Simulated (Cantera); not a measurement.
Charge: 1 mol SiC, 0.12 mol N2O, a varied amount of N2, equilibrated at 0.100 bar.

Cantera equilibrium calculation (NASA polynomials, part measured and part estimated; ideal gas, pure solids and liquids). Candidate condensed phases: C, Si, SiC, SiO2, Si2N2O, Si3N4; 34 gas species. Mutual solubility and eutectic melting of coexisting phases are not modelled. Kinetics and transport are ignored.

Problem. What condenses at these points (T in K, n(N2) in mol): (1200, 190); (2000, 71); (1600, 12); (2100, 190); (1600, 110); (1100, 130); (1400, 110); (1600, 230)?

Solution. 
```csv
T (K),n(N2) in mol,condensed phases,Si condensed (%)
1200,190,C + Si2N2O + Si3N4,100.0
2000,71,SiC,93.0
1600,12,SiC + Si2N2O,100.0
2100,190,SiC,89.3
1600,110,SiC + Si2N2O + Si3N4,99.9
1100,130,C + Si2N2O + Si3N4,100.0
1400,110,C + Si2N2O + Si3N4,100.0
1600,230,SiC + Si3N4,99.9
```
